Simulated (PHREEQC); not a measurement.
Na2CO3 is added in steps, without added water, to 1 kg of water holding 0.0015 mol LiI and 0.067 mol K2SO4, at 20 °C. Oxygen is held at 0.21 atm. CO2 is held at log p = -3.4 (atm). Solids allowed: Mirabilite, Nahcolite, Natron. Others were left out.

Base run: PHREEQC, ion-association model, wateq4f.dat. Each further column changes one thing. The table gives CO3-2 (mol/kgw).

| Na2CO3 added (mol) | base | temperature from 20 to 60 °C | LiI replaced by CsI at the same molality | temperature from 20 to 10 °C | no solid may form |
|---|---|---|---|---|---|
| 0 | 3.15e-10 | 9.57e-10 | 3.16e-10 | 2.19e-10 | 3.15e-10 |
| 0.00072 | 2.22e-5 | 6.27e-5 | 2.22e-5 | 1.53e-5 | 2.22e-5 |
| 0.00144 | 8.40e-5 | 0.000214 | 8.40e-5 | 5.89e-5 | 8.40e-5 |
| 0.00216 | 0.000179 | 0.000420 | 0.000179 | 0.000128 | 0.000179 |
| 0.00288 | 0.000302 | 0.000661 | 0.000302 | 0.000219 | 0.000302 |
| 0.0036 | 0.000450 | 0.000925 | 0.000450 | 0.000330 | 0.000450 |
| 0.00432 | 0.000620 | 0.00120 | 0.000620 | 0.000459 | 0.000620 |
| 0.00504 | 0.000808 | 0.00149 | 0.000808 | 0.000605 | 0.000808 |
| 0.00576 | 0.00101 | 0.00179 | 0.00101 | 0.000767 | 0.00101 |
| 0.00648 | 0.00123 | 0.00208 | 0.00123 | 0.000941 | 0.00123 |
| 0.0072 | 0.00146 | 0.00238 | 0.00146 | 0.00113 | 0.00146 |

 Constants without temperature data keep their 25 °C values here.
